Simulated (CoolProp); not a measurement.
The fluid at 298.15 K and 1.7 MPa flows at 0.056 m/s in a round tube of 6 mm bore and 45 µm roughness, fully developed (64/Re and Nu = 3.66 if laminar; Colebrook and Gnielinski if turbulent). The same conditions are run with several fluids, on thermodynamics alone (safety and materials aside).

Model: reference Helmholtz-energy equation of state of each fluid (n-pentane: Thol 2019; R142b: Lemmon 2006; R1234ze(E): Thol 2016; toluene: Lemmon 2006; R227EA: Lemmon 2016), in CoolProp.

Q: Rank n-pentane, R142b, R1234ze(E), toluene, R227EA by Reynolds number, highest first.

A: R1234ze(E) (2040), R227EA (1900), R142b (1600), n-pentane (1140), toluene (518)

| fluid | Darcy friction factor | pressure drop (Pa/m) | heat-transfer coefficient (W/(m² K)) | mass flow (kg/h) |
|---|---|---|---|---|
| n-pentane | 0.0562 | 9.16 | 68.9 | 3.55 |
| R142b | 0.0401 | 11.7 | 50.2 | 6.36 |
| R1234ze(E) | 0.0314 | 9.59 | 45.8 | 6.67 |
| toluene | 0.123 | 27.9 | 79.8 | 4.92 |
| R227EA | 0.0337 | 12.3 | 36.9 | 7.97 |

Transport values come from each fluid's own correlations; those of n-pentane, R142b, R1234ze(E), R227EA are estimates that may be off by 10 % or more.
